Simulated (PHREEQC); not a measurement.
Part of a PHREEQC output (ion-association model, wateq4f.dat) (species under 1e-09 mol/kgw left out):

```
Initial solution 1.

-----------------------------Solution composition------------------------------

	Elements           Molality       Moles

	C(4)              1.200e-01   1.200e-01
	Na                1.200e-01   1.200e-01

----------------------------Description of solution----------------------------

                                       pH  =   8.055      Charge balance
                                       pe  =   4.000
                        Activity of water  =   0.996
                 Ionic strength (mol/kgw)  =   1.162e-01
                       Mass of water (kg)  =   1.000e+00
                 Total alkalinity (eq/kg)  =   1.200e-01
                       Total CO2 (mol/kg)  =   1.200e-01
                       Temperature (°C)  =  20.00
                  Electrical balance (eq)  =  -4.248e-12
 Percent error, 100*(Cat-|An|)/(Cat+|An|)  =  -0.00
                               Iterations  =   6
                                  Total H  = 1.111288e+02
                                  Total O  = 5.586440e+01

----------------------------Distribution of species----------------------------

                                               Log       Log       Log    mole V
   Species          Molality    Activity  Molality  Activity     Gamma  cm³/mol

   OH-             1.021e-06   7.675e-07    -5.991    -6.115    -0.124     (0)
   H+              1.074e-08   8.811e-09    -7.969    -8.055    -0.086      0.00
   H2O             5.551e+01   9.960e-01     1.744    -0.002     0.000     18.05
C(4)          1.200e-01
   HCO3-           1.121e-01   8.751e-02    -0.950    -1.058    -0.108     (0)
   NaHCO3          4.274e-03   4.390e-03    -2.369    -2.358     0.012     (0)
   CO2             1.816e-03   1.865e-03    -2.741    -2.729     0.012     (0)
   CO3-2           1.126e-03   4.183e-04    -2.948    -3.379    -0.430     (0)
   NaCO3-          6.887e-04   5.376e-04    -3.162    -3.270    -0.108     (0)
Na            1.200e-01
   Na+             1.150e-01   8.921e-02    -0.939    -1.050    -0.110     (0)
   NaHCO3          4.274e-03   4.390e-03    -2.369    -2.358     0.012     (0)
   NaCO3-          6.887e-04   5.376e-04    -3.162    -3.270    -0.108     (0)

------------------------------Saturation indices-------------------------------

  Phase               SI** log IAP   log K(293 K,   1 atm)

  CO2(g)           -1.32     -2.73   -1.41  CO2
  H2(g)           -24.11    -27.24   -3.13  H2
  H2O(g)           -1.64     -0.00    1.64  H2O
  Nahcolite        -1.51     -2.11   -0.59  NaHCO3
  Natron           -3.99     -5.50   -1.51  Na2CO3:10H2O
  O2(g)           -36.69    -39.55   -2.85  O2
  Thermonatrite    -5.64     -5.48    0.16  Na2CO3:H2O
  Trona            -7.02     -7.59   -0.57  NaHCO3:Na2CO3:2H2O

**For a gas, SI = log10(fugacity). Fugacity = pressure * phi / 1 atm.
  For ideal gases, phi = 1.
```

Question: What share of the Na does its main species hold, and what mean charge does dissolved Na carry?

Answer: Na+ holds 96 % of the Na; over all its species the charge per Na is 0.95.

No solid was allowed to form. Rows of some solids may be left out of the saturation table. The pe isn't typed and stays at its default of 4, so the indices of metals, sulfur and redox gases mean little.
